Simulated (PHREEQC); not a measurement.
PHREEQC input (ion-association model, phreeqc.dat):

```
SOLUTION 1
  temp 25
  units mmol/kgw
  pH 7 charge
  Cl 25.74
  K 21
  Ba 2.1
  Mg 0.27
END
```

Output:

```
Initial solution 1.

-----------------------------Solution composition------------------------------

	Elements           Molality       Moles

	Ba                2.100e-03   2.100e-03
	Cl                2.574e-02   2.574e-02
	K                 2.100e-02   2.100e-02
	Mg                2.700e-04   2.700e-04

----------------------------Description of solution----------------------------

                                       pH  =   6.978      Charge balance
                                       pe  =   4.000
    Specific Conductance (µS/cm,  25°C)  = 3380
                        Density (g/cm³)  =   0.99844
                               Volume (L)  =   1.00359
                        Activity of water  =   0.999
                 Ionic strength (mol/kgw)  =   2.811e-02
                       Mass of water (kg)  =   1.000e+00
                 Total alkalinity (eq/kg)  =   2.273e-18
                       Temperature (°C)  =  25.00
                  Electrical balance (eq)  =   5.537e-17
 Percent error, 100*(Cat-|An|)/(Cat+|An|)  =   0.00
                               Iterations  =   4
                                  Total H  = 1.110124e+02
                                  Total O  = 5.550622e+01

----------------------------Distribution of species----------------------------

                                               Log       Log       Log    mole V
   Species          Molality    Activity  Molality  Activity     Gamma  cm³/mol

   H+              1.199e-07   1.051e-07    -6.921    -6.978    -0.057      0.00
   OH-             1.135e-07   9.623e-08    -6.945    -7.017    -0.072     -3.95
   H2O             5.551e+01   9.992e-01     1.744    -0.000     0.000     18.07
Ba            2.100e-03
   Ba+2            2.100e-03   1.112e-03    -2.678    -2.954    -0.276    -12.34
   BaOH+           4.181e-10   3.583e-10    -9.379    -9.446    -0.067     (0)
Cl            2.574e-02
   Cl-             2.574e-02   2.187e-02    -1.589    -1.660    -0.071     18.20
H(0)          1.554e-25
   H2              7.769e-26   7.819e-26   -25.110   -25.107     0.003     28.61
K             2.100e-02
   K+              2.100e-02   1.782e-02    -1.678    -1.749    -0.071      9.12
Mg            2.700e-04
   Mg+2            2.700e-04   1.494e-04    -3.569    -3.826    -0.257    -21.44
   MgOH+           5.963e-09   5.158e-09    -8.225    -8.287    -0.063     (0)
O(0)          0.000e+00
   O2              0.000e+00   0.000e+00   -42.170   -42.167     0.003     30.40

------------------------------Saturation indices-------------------------------

  Phase               SI** log IAP   log K(298 K,   1 atm)

  H2(g)           -22.01    -25.11   -3.10  H2
  H2O(g)           -1.50     -0.00    1.50  H2O
  O2(g)           -39.27    -42.17   -2.89  O2
  Sylvite          -4.31     -3.41    0.90  KCl

**For a gas, SI = log10(fugacity). Fugacity = pressure * phi / 1 atm.
  For ideal gases, phi = 1.
```

This is a speciation only: nothing precipitates in the calculation. Rows of some solids may be left out of the saturation table. The pe isn't typed and stays at its default of 4, so the indices of metals, sulfur and redox gases mean little.
